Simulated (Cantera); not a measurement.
## Counterflow diffusion flame

A counterflow diffusion flame at 99000 Pa, nozzles 20 mm apart: fuel side 100 % C2H4 at 375 K, oxidiser side 18.0 % O2, 82.0 % N2 at 800 K, fuel mass flux 1.2 times the oxidiser's; mixture-averaged transport, no radiation.

Model: GRI-Mech 3.0 (53 species, 325 reactions), integrated in Cantera. GRI-Mech 3.0 was tuned for natural gas; its chemistry of ethylene as a main component is partial and can be far from experiment. GRI-Mech 3.0 has no aromatics or soot, which form on the fuel side of real flames. The maximum strain rate includes the flame's own expansion and is several times the mean.

```csv
oxidiser flux (kg/m²/s),max strain (1/s),mean strain (1/s),T max (K),peak x OH,peak x H,peak x NO,peak x CO,peak x C2H2
0.25,253,46.1,2218,0.00847,0.00542,0.000444,0.0899,0.0858
0.34,338,62.7,2202,0.00845,0.00573,0.000423,0.0885,0.0849
0.47,459,86.6,2187,0.00844,0.00607,0.000401,0.0873,0.0842
0.64,614,118,2173,0.00841,0.00641,0.000379,0.0865,0.0836
0.89,835,164,2156,0.00832,0.00676,0.000351,0.0858,0.0829
1.2,1100,221,2138,0.00818,0.00704,0.000320,0.0850,0.0816
1.7,1530,313,2114,0.00794,0.00733,0.000279,0.0845,0.0797
2.3,2020,424,2091,0.00768,0.00753,0.000242,0.0844,0.0776
3.2,2730,590,2062,0.00733,0.00767,0.000199,0.0851,0.0749
```
x: mole fraction; the columns are a selection and need not sum to one.
